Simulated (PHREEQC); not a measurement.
Predominance of As at 25 °C: total As 3e-06 mol/kgw, in an inert sodium salt; pH is set by adding NaOH or an inert acid, and the ionic strength runs from 0.10 to 0.24 mol/kgw over the map. No CO2 enters from the air. The second axis is pe, inside the stability field of water, with full redox equilibrium. The run lets Arsenolite, As_native precipitate or redissolve, and no other solid.  Each point names the form that holds most of the As.

Model: ion-association model, wateq4f.dat, run in PHREEQC.

**Question.** At pe = 17, how does the predominant form change with pH (grid from 1 to 3, step 1)?

**Answer.** H3AsO4 (aq) at pH 1 to 2; H2AsO4- at pH 3.

**Question.** At pe = -4, how does the predominant form change with pH (grid from 5 to 13, step 1)?

**Answer.** As_native (solid) at pH 5 to 6; H3AsO3 (aq) at pH 7 to 9; HAsO4-2 at pH 10 to 11; AsO4-3 at pH 12 to 13.

Phases and species missing from the database can't appear, and slow reactions may keep a real system off this map.
